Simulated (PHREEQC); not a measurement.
H3PO4 is added in steps, without added water, to 1 kg of water holding 6.4 mmol/kgw CaSO4, 100 mmol/kgw NaF and 1.5 mmol/kgw NaCl, at 25 °C. Oxygen is held at 0.21 atm. CO2 from the air is kept out. Only these solids could form: Gypsum, Fluorite, Portlandite, Hydroxyapatite, Fluorapatite, Halite, Mirabilite.

Base run: PHREEQC, ion-association model, wateq4f.dat. Each further column changes one thing. The table gives pH.

| H3PO4 added (mol) | base | CaSO4 from 0.0064 to 0.00064 mol/kgw | diluted 2-fold with water | diluted 10-fold with water | no solid may form |
|---|---|---|---|---|---|
| 0 | 7.99 | 8.03 | 7.85 | 7.54 | 8.01 |
| 0.0058 | 4.30 | 4.37 | … | 3.12 | 4.37 |
| 0.0116 | 3.97 | 4.04 | 3.60 | 2.66 | 4.03 |
| 0.0203 | 3.67 | 3.75 | 3.25 | 2.34 | 3.74 |
| 0.0261 | 3.52 | 3.61 | … | 2.22 | 3.60 |
| 0.0319 | 3.40 | 3.48 | … | 2.14 | 3.48 |
| 0.0377 | 3.29 | 3.38 | … | … | 3.37 |
| 0.0464 | 3.14 | 3.23 | 2.62 | 1.99 | 3.23 |
| 0.0522 | 3.05 | 3.15 | … | 1.95 | 3.14 |
| 0.058 | 2.96 | 3.06 | 2.44 | … | 3.06 |

Fill in the missing entries.


- 0.0058, diluted 2-fold with water: 3.96
- 0.0261, diluted 2-fold with water: 3.08
- 0.0319, diluted 2-fold with water: 2.92
- 0.0377, diluted 2-fold with water: 2.79
- 0.0377, diluted 10-fold with water: 2.07
- 0.0522, diluted 2-fold with water: 2.52
- 0.058, diluted 10-fold with water: 1.91

wateq4f.dat counts part of the HF as a dimer, H2F2, which phreeqc.dat doesn't know; its constant is uncertain. H3PO4, which wateq4f.dat lacks, is added to it with the constant of phreeqc.dat. In at least one series the solution becomes supersaturated in solids that the run did not let form, among them Fluorite, Fluorapatite.
